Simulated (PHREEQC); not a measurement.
PHREEQC input (ion-association model, phreeqc.dat):

```
SOLUTION 1
  temp 25
  units mol/kgw
  pH 7 charge
  N(5) 1.43
  Cu(2) 0.39
  Cl 0.0069
  Na 0.0069
END
```

Output:

```
Initial solution 1.

-----------------------------Solution composition------------------------------

	Elements           Molality       Moles

	Cl                6.900e-03   6.900e-03
	Cu(2)             3.900e-01   3.900e-01
	N(5)              1.430e+00   1.430e+00
	Na                6.900e-03   6.900e-03

----------------------------Description of solution----------------------------

                                       pH  =   0.325      Charge balance
                                       pe  =   4.000
    Specific Conductance (µS/cm,  25°C)  = 192677
                        Density (g/cm³)  =   1.07407
                               Volume (L)  =   1.03765
                        Activity of water  =   0.958
                 Ionic strength (mol/kgw)  =   1.825e+00
                       Mass of water (kg)  =   1.000e+00
                 Total alkalinity (eq/kg)  =  -6.500e-01
                       Temperature (°C)  =  25.00
                  Electrical balance (eq)  =   2.160e-12
 Percent error, 100*(Cat-|An|)/(Cat+|An|)  =   0.00
                               Iterations  =  10
                                  Total H  = 1.116624e+02
                                  Total O  = 5.979622e+01

----------------------------Distribution of species----------------------------

                                               Log       Log       Log    mole V
   Species          Molality    Activity  Molality  Activity     Gamma  cm³/mol

   H+              6.500e-01   4.731e-01    -0.187    -0.325    -0.138      0.00
   OH-             3.814e-14   2.049e-14   -13.419   -13.688    -0.270     -0.88
   H2O             5.551e+01   9.578e-01     1.744    -0.019     0.000     18.07
Cl            6.900e-03
   Cl-             5.788e-03   3.386e-03    -2.237    -2.470    -0.233     19.24
   CuCl+           1.110e-03   6.267e-04    -2.955    -3.203    -0.248      3.54
   CuCl2           7.487e-07   1.140e-06    -6.126    -5.943     0.182     31.02
   CuCl3-          2.425e-11   1.369e-11   -10.615   -10.864    -0.248     (0)
   CuCl4-2         1.669e-15   2.323e-16   -14.778   -15.634    -0.856     (0)
Cu(2)         3.900e-01
   Cu+2            3.889e-01   6.876e-02    -0.410    -1.163    -0.752    -24.71
   CuCl+           1.110e-03   6.267e-04    -2.955    -3.203    -0.248      3.54
   CuCl2           7.487e-07   1.140e-06    -6.126    -5.943     0.182     31.02
   CuOH+           2.466e-09   1.392e-09    -8.608    -8.856    -0.248     (0)
   CuCl3-          2.425e-11   1.369e-11   -10.615   -10.864    -0.248     (0)
   Cu2(OH)2+2      9.637e-13   8.481e-13   -12.016   -12.072    -0.056     (0)
   Cu(OH)2         3.869e-15   5.889e-15   -14.412   -14.230     0.182     (0)
   CuCl4-2         1.669e-15   2.323e-16   -14.778   -15.634    -0.856     (0)
   Cu(OH)3-        7.417e-28   7.184e-28   -27.130   -27.144    -0.014     (0)
   Cu(OH)4-2       3.297e-40   2.902e-40   -39.482   -39.537    -0.056     (0)
H(0)          2.082e-12
   H2              1.041e-12   1.585e-12   -11.983   -11.800     0.182     28.61
N(5)          1.430e+00
   NO3-            1.430e+00   7.241e-01     0.155    -0.140    -0.296     30.89
Na            6.900e-03
   Na+             6.900e-03   5.538e-03    -2.161    -2.257    -0.096      0.07
   NaOH            7.455e-27   1.135e-26   -26.128   -25.945     0.182     (0)
O(0)          0.000e+00
   O2              0.000e+00   0.000e+00   -69.000   -68.817     0.182     30.40

------------------------------Saturation indices-------------------------------

  Phase               SI** log IAP   log K(298 K,   1 atm)

  H2(g)            -8.70    -11.80   -3.10  H2
  H2O(g)           -1.52     -0.02    1.50  H2O
  Halite           -6.30     -4.73    1.57  NaCl
  O2(g)           -65.92    -68.82   -2.89  O2

**For a gas, SI = log10(fugacity). Fugacity = pressure * phi / 1 atm.
  For ideal gases, phi = 1.
```

Precipitation was switched off in this run. Ionic strength above about 0.7 mol/kgw puts this run outside the model's range. Rows of some solids may be left out of the saturation table. The pe isn't typed and stays at its default of 4, so the indices of metals, sulfur and redox gases mean little.
